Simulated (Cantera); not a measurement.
Mixture: 8.93 % C2H4, 19.1 % O2, 72.0 % N2, at 17.0 bar, adiabatic and at constant pressure. Ignition delay is the time to a rise of 400 K.

Model: GRI-Mech 3.0 (53 species, 325 reactions), integrated in Cantera. GRI-Mech 3.0 was tuned for natural gas; its chemistry of ethylene as a main component is partial and can be far from experiment. The pressure lies above the range GRI-Mech 3.0 was tuned for (to about 10 atm).

Task: Predict: delay at 1050 K; delay at 1100 K; delay at 1150 K; delay at 1200 K; delay at 1250 K; delay at 1300 K; apparent activation energy between 1200 and 1300 K.

Result: 
```json
{
  "delay at 1050 K": "20.0 ms",
  "delay at 1100 K": "8.19 ms",
  "delay at 1150 K": "2.99 ms",
  "delay at 1200 K": "0.997 ms",
  "delay at 1250 K": "0.320 ms",
  "delay at 1300 K": "0.108 ms",
  "apparent activation energy between 1200 and 1300 K": "290 kJ/mol"
}
```
